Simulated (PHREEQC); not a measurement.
Part of a PHREEQC output (ion-association model, wateq4f.dat) (species under 1e-09 mol/kgw left out):

```
Initial solution 1.

-----------------------------Solution composition------------------------------

	Elements           Molality       Moles

	As(5)             1.300e-03   1.300e-03
	F                 2.200e-02   2.200e-02
	Na                2.220e-02   2.220e-02
	S(6)              2.000e-03   2.000e-03
	Zn                1.900e-03   1.900e-03

----------------------------Description of solution----------------------------

                                       pH  =   4.313      Charge balance
                                       pe  =   4.000
                        Activity of water  =   0.999
                 Ionic strength (mol/kgw)  =   2.843e-02
                       Mass of water (kg)  =   1.000e+00
                 Total alkalinity (eq/kg)  =  -1.300e-03
                       Temperature (°C)  =  20.00
                  Electrical balance (eq)  =  -1.702e-12
 Percent error, 100*(Cat-|An|)/(Cat+|An|)  =  -0.00
                               Iterations  =   7
                                  Total H  = 1.110163e+02
                                  Total O  = 5.551942e+01

----------------------------Distribution of species----------------------------

                                               Log       Log       Log    mole V
   Species          Molality    Activity  Molality  Activity     Gamma  cm³/mol

   H+              5.540e-05   4.859e-05    -4.256    -4.313    -0.057      0.00
   H2O             5.551e+01   9.992e-01     1.744    -0.000     0.000     18.05
As(5)         1.300e-03
   H2AsO4-         1.287e-03   1.099e-03    -2.890    -2.959    -0.069     (0)
   H3AsO4          1.008e-05   1.015e-05    -4.996    -4.994     0.003     (0)
   HAsO4-2         2.880e-06   1.530e-06    -5.541    -5.815    -0.275     (0)
F             2.200e-02
   F-              2.027e-02   1.720e-02    -1.693    -1.764    -0.071     (0)
   HF              1.139e-03   1.147e-03    -2.943    -2.941     0.003     (0)
   ZnF+            2.223e-04   1.898e-04    -3.653    -3.722    -0.069     (0)
   NaF             1.844e-04   1.856e-04    -3.734    -3.731     0.003     (0)
   HF2-            8.554e-05   7.256e-05    -4.068    -4.139    -0.071     (0)
   H2F2            4.068e-06   4.094e-06    -5.391    -5.388     0.003     (0)
Na            2.220e-02
   Na+             2.192e-02   1.875e-02    -1.659    -1.727    -0.068     (0)
   NaF             1.844e-04   1.856e-04    -3.734    -3.731     0.003     (0)
   NaSO4-          9.811e-05   8.434e-05    -4.008    -4.074    -0.066     (0)
S(6)          2.000e-03
   SO4-2           1.719e-03   9.267e-04    -2.765    -3.033    -0.268     (0)
   ZnSO4           1.729e-04   1.740e-04    -3.762    -3.759     0.003     (0)
   NaSO4-          9.811e-05   8.434e-05    -4.008    -4.074    -0.066     (0)
   HSO4-           4.605e-06   3.935e-06    -5.337    -5.405    -0.068     (0)
   Zn(SO4)2-2      2.565e-06   1.363e-06    -5.591    -5.866    -0.275     (0)
Zn            1.900e-03
   Zn+2            1.502e-03   8.329e-04    -2.823    -3.079    -0.256     (0)
   ZnF+            2.223e-04   1.898e-04    -3.653    -3.722    -0.069     (0)
   ZnSO4           1.729e-04   1.740e-04    -3.762    -3.759     0.003     (0)
   Zn(SO4)2-2      2.565e-06   1.363e-06    -5.591    -5.866    -0.275     (0)
   ZnOH+           1.495e-08   1.277e-08    -7.825    -7.894    -0.069     (0)

------------------------------Saturation indices-------------------------------

  Phase               SI** log IAP   log K(293 K,   1 atm)

  As2O5(cr)       -18.31     -9.99    8.32  As2O5
  Bianchite        -4.35     -6.11   -1.76  ZnSO4:6H2O
  Goslarite        -4.11     -6.11   -2.00  ZnSO4:7H2O
  H2(g)           -16.63    -19.75   -3.13  H2
  H2O(g)           -1.64     -0.00    1.64  H2O
  Mirabilite       -5.14     -6.49   -1.35  Na2SO4:10H2O
  O2(g)           -51.66    -54.51   -2.85  O2
  Thenardite       -6.32     -6.49   -0.17  Na2SO4
  Zincite(c)       -5.87      5.55   11.41  ZnO
  Zincosite        -9.36     -6.11    3.25  ZnSO4
  Zn(OH)2-a        -6.90      5.55   12.45  Zn(OH)2
  Zn(OH)2-b        -6.20      5.55   11.75  Zn(OH)2
  Zn(OH)2-c        -6.65      5.55   12.20  Zn(OH)2
  Zn(OH)2-e        -5.95      5.55   11.50  Zn(OH)2
  Zn(OH)2-g        -6.16      5.55   11.71  Zn(OH)2
  Zn2(OH)2SO4      -8.07     -0.57    7.50  Zn2(OH)2SO4
  Zn3O(SO4)2      -26.47     -6.68   19.80  ZnO:2ZnSO4
  Zn4(OH)6SO4     -17.87     10.53   28.40  Zn4(OH)6SO4
  ZnF2             -5.25     -6.61   -1.36  ZnF2
  ZnMetal         -37.30    -11.08   26.22  Zn
  ZnO(a)           -5.76      5.55   11.31  ZnO
  ZnSO4:H2O        -5.68     -6.11   -0.44  ZnSO4:H2O

**For a gas, SI = log10(fugacity). Fugacity = pressure * phi / 1 atm.
  For ideal gases, phi = 1.
```

Problem. What share of the Zn does its main species hold, and what mean charge does dissolved Zn carry?

Solution. Zn+2 holds 79 % of the Zn; over all its species the charge per Zn is 1.70.

This is a speciation only: nothing precipitates in the calculation. Species that the database lacks are ignored. The database has no arsenate complexes of Zn. Rows of some solids may be left out of the saturation table. The pe isn't typed and stays at its default of 4, so the indices of metals, sulfur and redox gases mean little.
